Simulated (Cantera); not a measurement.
A Cantera script and its output.

```python
import numpy as np
import cantera as ct

gas = ct.Solution("gri30.yaml")
gas.TPX = 525, 101325, {'C2H4': 1, 'O2': 4.76, 'N2': 21.9}
inlet = ct.Reservoir(gas, clone=True)
gas.equilibrate("HP")  # start burning
reactor = ct.IdealGasConstPressureReactor(gas, energy="on", clone=False)
exhaust = ct.Reservoir(gas, clone=True)
tau = [0.16, 0.071, 0.031, 0.014, 0.006, 0.0026, 0.0011, 0.0005, 0.00022, 9.5e-05, 4.2e-05][0]
for a, b in ((inlet, reactor), (reactor, exhaust)):
    ct.MassFlowController(a, b, mdot=lambda t: reactor.mass / tau)
net = ct.ReactorNet([reactor])
show = ['C2H4', 'O2', 'H', 'CO', 'CH2CO', 'NO']

rows = []
print(f"{'tau/s':>10s}{'T/K':>9s}" + "".join(f"{s:>11s}" for s in show))
for tau in [0.16, 0.071, 0.031, 0.014, 0.006, 0.0026, 0.0011, 0.0005, 0.00022, 9.5e-05, 4.2e-05]:
    net.initial_time = 0.0
    net.advance(30 * tau)
    before = gas.X
    net.advance(40 * tau)
    drift = np.max(np.abs(gas.X - before) / (gas.X + 1e-9))
    rows.append([gas.T, *gas[show].X, drift])
    print(f"{tau:10.3e}{gas.T:9.1f}" + "".join(f"{x:11.3e}" for x in gas[show].X))
```

Output:

```
     tau/s      T/K       C2H4         O2          H         CO      CH2CO         NO
 1.600e-01   1850.0  2.948e-06  6.349e-02  2.522e-05  5.521e-04  1.429e-06  6.707e-05
 7.100e-02   1844.4  4.807e-06  6.356e-02  5.251e-05  9.078e-04  2.570e-06  5.327e-05
 3.100e-02   1835.3  7.739e-06  6.369e-02  1.125e-04  1.509e-03  4.531e-06  4.184e-05
 1.400e-02   1821.9  1.211e-05  6.395e-02  2.311e-04  2.426e-03  7.585e-06  3.258e-05
 6.000e-03   1800.2  1.965e-05  6.443e-02  4.809e-04  3.926e-03  1.276e-05  2.521e-05
 2.600e-03   1768.8  3.249e-05  6.524e-02  9.369e-04  6.119e-03  2.085e-05  2.057e-05
 1.100e-03   1723.6  5.767e-05  6.664e-02  1.707e-03  9.381e-03  3.434e-05  1.722e-05
 5.000e-04   1668.3  1.067e-04  6.885e-02  2.650e-03  1.376e-02  5.578e-05  1.364e-05
 2.200e-04   1591.5  2.407e-04  7.322e-02  3.502e-03  2.100e-02  1.026e-04  8.383e-06
 9.500e-05   1452.8  1.110e-03  8.564e-02  2.692e-03  3.524e-02  3.263e-04  1.829e-06
 4.200e-05    525.0  3.615e-02  1.721e-01 -1.604e-26 -5.838e-16 -2.315e-17 -5.752e-21
```

Computed with Cantera and GRI-Mech 3.0 (53 species, 325 reactions). GRI-Mech 3.0 was tuned for natural gas; its chemistry of ethylene as a main component is partial and can be far from experiment.
